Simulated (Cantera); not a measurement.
Input (Python, Cantera) and output of one run.

```python
import numpy as np
import cantera as ct

gas_names = """
    F F2 H HF H2 H2F2 H3F3 H4F4 H5F5 H6F6 H7F7 Sr SrF SrF2
""".split()
cond_names = """
    Sr(a) Sr(b) Sr(L) SrF2(s) SrF2(L)
""".split()


# ... load() reads the species with a 1 bar reference pressure and builds the phases ...
atoms = {
    'SrF2': {'Sr': 1, 'F': 2},
    'H2': {'H': 2},
}
top_T = {}  # K; cautious upper limits of use, not melting points


# ... equilibrate(T, P, feed) seeds the gas with the atoms and calls Mixture.equilibrate('TP', solver="vcs", rtol=1e-11, max_steps=5000) ...
results = []
feed = {'SrF2': 1, 'H2': 0.16}  # mol
P = 100000  # Pa
for T in [1075, 1175, 1275, 1375, 1475, 1575, 1675, 1775, 1875, 1975, 2075]:
    mix = equilibrate(T, P, feed)
    results.append((T, P, feed, dict(zip(mix.species_names, mix.species_moles))))

top = {s: max(r[3][s] / sum(r[3][g] for g in gas_names) for r in results) for s in gas_names}
cols = sorted((s for s in top if top[s] > 0.001), key=lambda s: -top[s])[:8]
seen = [c for c in cond_names if any(r[3].get(c, 0) > 1e-12 for r in results)]
print("log10 of partial pressures in bar; condensed amounts in mol")
print(f"{'T/K':>10s}" + "".join(f"{s[:9]:>10s}" for s in cols + seen))
for T, P, feed, n in results:
    ng = sum(n[g] for g in gas_names)
    print(f"{T:10.4g}" + "".join(f"{np.log10(max(n[s] / ng * P / 1e5, 1e-99)):10.3f}" for s in cols)
          + "".join(f"{n.get(c, 0):10.4g}" for c in seen))
```

It prints:

```
log10 of partial pressures in bar; condensed amounts in mol
       T/K        H2      SrF2        HF       SrF         H   SrF2(s)   SrF2(L)
      1075    -0.000   -11.584    -8.483    -9.956    -7.833         1         0
      1175    -0.000    -9.796    -7.357    -8.488    -6.912         1         0
      1275    -0.000    -8.303    -6.408    -7.266    -6.132         1         0
      1375    -0.000    -7.044    -5.597    -6.241    -5.465         1         0
      1475    -0.000    -5.973    -4.894    -5.374    -4.887         1         0
      1575    -0.000    -5.057    -4.280    -4.638    -4.381         1         0
      1675    -0.000    -4.266    -3.739    -4.007    -3.935         1         0
      1775    -0.001    -3.589    -3.264    -3.468    -3.539         0    0.9999
      1875    -0.002    -3.027    -2.853    -3.015    -3.184         0    0.9997
      1975    -0.005    -2.528    -2.485    -2.616    -2.866         0    0.9991
      2075    -0.011    -2.082    -2.154    -2.260    -2.580         0    0.9976
```

Cantera equilibrium calculation (NASA polynomials, part measured and part estimated; ideal gas, pure solids and liquids).
